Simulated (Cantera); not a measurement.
Cantera with NASA thermochemical tables; ideal gases at 1 bar, condensed phases pure. Values are per mole of reaction as written; species without (g) are pure solids or liquids, kept so even where they would boil at 1 bar.

3 NO2(g) + 10 Cr + 2 NH3(g) ⇌ 5 Cr2N + 3 H2O2(g), with ΔH° = -1047.2 kJ and ΔS° = -313.8 J/K at 300 K.

How far is the shortcut ΔG° ≈ ΔH°(300 K) − T·ΔS°(300 K) from the full temperature-dependent value at 523, 598, 673, 748, 823 K?


```
T (K)  shortcut (kJ)  full (kJ)  difference (kJ)  difference in log10 K
-----  -------------  ---------  ---------------  ---------------------
523           -883.1     -886.4              3.3                  -0.33
598           -859.6     -865.3              5.7                  -0.50
673           -836.0     -844.6              8.6                  -0.66
748           -812.5     -824.4             11.9                  -0.83
823           -789.0     -804.5             15.6                  -0.99
```
The shortcut ignores the heat-capacity change of the reaction.
